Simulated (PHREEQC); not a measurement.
Consider water at 60 °C with 1.7 mmol/kgw NH4Cl, 70 mmol/kgw Na2SO4 and 56 mmol/kgw LiCl. Closed to the air; pH follows from the charge balance.

The numbers come from PHREEQC with the ion-association model, wateq4f.dat.

Question: Give the saturation index SI = log(IAP/K) of Mirabilite (Na2SO4:10H2O), Halite (NaCl), before anything precipitates. Which could form?

Answer: Mirabilite -4.29; Halite -4.09. All of them are undersaturated. (pH 6.01.)

At this temperature some constants are extrapolated from 25 °C, and those without enthalpy data are left unchanged.
